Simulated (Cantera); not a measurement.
A perfectly stirred reactor is fed with C2H4 : O2 : N2 = 1 : 2.31 : 8.68 (molar parts), at 3.60 bar; it is adiabatic with a 300 K inlet, and is followed from long to short residence time, starting on the burning branch (τ in s: 0.45, 0.19, 0.08, 0.034, 0.014, 0.0061, 0.0026, 0.0011, 0.00046, 0.0002, 8.3e-05).

Detailed kinetics in Cantera: GRI-Mech 3.0 (53 species, 325 reactions). GRI-Mech 3.0 was tuned for natural gas; its chemistry of ethylene as a main component is partial and can be far from experiment.

Problem. What does this change do: inlet temperature 300 to 773 K?

Solution. 
```
quantity                                                                          before                                   after
------------------------------------------------  --------------------------------------  --------------------------------------
blow-out, bracketed by the residence times tried  burning at 83.0 µs, the shortest tried  burning at 83.0 µs, the shortest tried
x(C2H4) at τ = 0.450 s                                                           2.07e-7                                 3.55e-8
x(O2) at τ = 0.450 s                                                             5.33e-5                                0.000821
x(CO2) at τ = 0.450 s                                                             0.0743                                  0.0693
x(CH2CO) at τ = 0.450 s                                                          6.04e-8                                 7.16e-9
x(HO2) at τ = 0.450 s                                                            2.83e-8                                 4.71e-7
x(C2H4) at τ = 6.10 ms                                                           7.15e-6                                 2.33e-6
x(O2) at τ = 6.10 ms                                                            0.000450                                 0.00117
x(CO2) at τ = 6.10 ms                                                             0.0737                                  0.0689
x(CH2CO) at τ = 6.10 ms                                                          1.73e-6                                 4.74e-7
x(HO2) at τ = 6.10 ms                                                            2.81e-7                                 6.56e-7
```
